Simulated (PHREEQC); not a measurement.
PHREEQC input (Pitzer model, pitzer.dat):

```
SOLUTION 1
  temp 75
  units mol/kgw
  pH 7 charge
  Cl 6.552
  Na 2.8
  K 0.052
END
```

Output (species under 1e-08 mol/kgw left out):

```
Initial solution 1.

-----------------------------Solution composition------------------------------

	Elements           Molality       Moles

	Cl                6.552e+00   6.552e+00
	K                 5.200e-02   5.200e-02
	Na                2.800e+00   2.800e+00

----------------------------Description of solution----------------------------

                                       pH  =  -1.618      Charge balance
                                       pe  =   4.000
    Specific Conductance (µS/cm,  75°C)  = 1265696
                        Density (g/cm³)  =   1.11799
                               Volume (L)  =   1.16497
                        Activity of water  =   0.673
                 Ionic strength (mol/kgw)  =   6.552e+00
                       Mass of water (kg)  =   1.000e+00
                 Total alkalinity (eq/kg)  =  -3.700e+00
                       Temperature (°C)  =  75.00
                  Electrical balance (eq)  =   1.119e-12
 Percent error, 100*(Cat-|An|)/(Cat+|An|)  =   0.00
                               Iterations  =  16
                         Gamma iterations  =   5
                      Osmotic coefficient  =   1.67768
                         Density of water  =   0.97484
                                  Total H  = 1.147124e+02
                                  Total O  = 5.550622e+01

----------------------------Distribution of species----------------------------

                                                    MacInnes  MacInnes
                                MacInnes       Log       Log       Log    mole V
   Species          Molality    Activity  Molality  Activity     Gamma  cm³/mol

   H+              3.700e+00   4.151e+01     0.568     1.618     1.050      0.00
   H2O             5.551e+01   6.730e-01     1.744    -0.172     0.000     18.48
Cl            6.552e+00
   Cl-             6.552e+00   4.167e+00     0.816     0.620    -0.197     20.38
K             5.200e-02
   K+              5.200e-02   7.894e-02    -1.284    -1.103     0.181     12.43
Na            2.800e+00
   Na+             2.800e+00   1.078e+01     0.447     1.032     0.585      1.79

------------------------------Saturation indices-------------------------------

  Phase               SI** log IAP   log K(348 K,   1 atm)

  H2O(g)           -0.59     -0.17    0.42  H2O
  Halite            0.04      1.65    1.61  NaCl
  Sylvite          -1.73     -0.48    1.25  KCl

**For a gas, SI = log10(fugacity). Fugacity = pressure * phi / 1 atm.
  For ideal gases, phi = 1.
```

Precipitation was switched off in this run. Species that the database lacks are ignored. In brines, pH and single-ion activities rest on the MacInnes convention. Constants without temperature data keep their 25 °C values here. Rows of some solids may be left out of the saturation table. The pe isn't typed and stays at its default of 4, so the indices of metals, sulfur and redox gases mean little. Solids whose constants lack an enthalpy keep their 25 °C log K in the table.
